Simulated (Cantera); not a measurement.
Charge: 1 mol Si, a varied amount of N2O, 21 mol H2, held at 52.0 Pa.

Method: chemical equilibrium by Gibbs-energy minimisation in Cantera with the NASA 1993 tables (ideal gas, pure condensed phases). Candidate condensed phases: H2O, Si, SiO2, Si2N2O, Si3N4; 35 gas species. Mutual solubility and eutectic melting of coexisting phases are not modelled. The tables hold silica as quartz up to 1696 K and as liquid above; real silica turns to tridymite and cristobalite and melts near 1996 K. Equilibrium is a limit: real reactors are often held back by kinetics, nucleation or transport.

Stable condensed phases, one row left out:

```
T in K \ n(N2O) in mol
         0.15 0.43 0.72    1  1.3  1.6  1.9  2.1  2.4  2.7    3  3.3
   2000     A    A    A    A    A    A    A    A    A    A    A    A
   1900     B    A    A    A    A    A    A    A    A    A    A    A
   1800     B    B    B    A    A    A    A    A    A    A    A    C
   1700     B    B    B    A    C    C    C    C    C    C    C    C
   1500     B    D    E    A    C    C    C    C    C    C    C    C
   1400     D    D    F    F    F    F    C    C    C    C    C    C
   1300     D    D    F    F    F    F    F    C    C    C    C    C
   1200     D    D    F    F    F    F    F    C    C    C    C    C
   1100     D    D    F    F    F    F    F    C    C    C    C    C
   1000     D    D    F    F    F    F    F    C    C    C    C    C
    900     D    D    F    F    F    F    F    C    C    C    C    C
```

A: gas only; B: Si; C: SiO2; D: Si + Si2N2O; E: Si2N2O; F: SiO2 + Si2N2O.

### Question
Give the row for 1600 K.

### Answer
0.15: Si; 0.43: Si; 0.72: Si; 1: gas only; 1.3: SiO2; 1.6: SiO2; 1.9: SiO2; 2.1: SiO2; 2.4: SiO2; 2.7: SiO2; 3: SiO2; 3.3: SiO2.
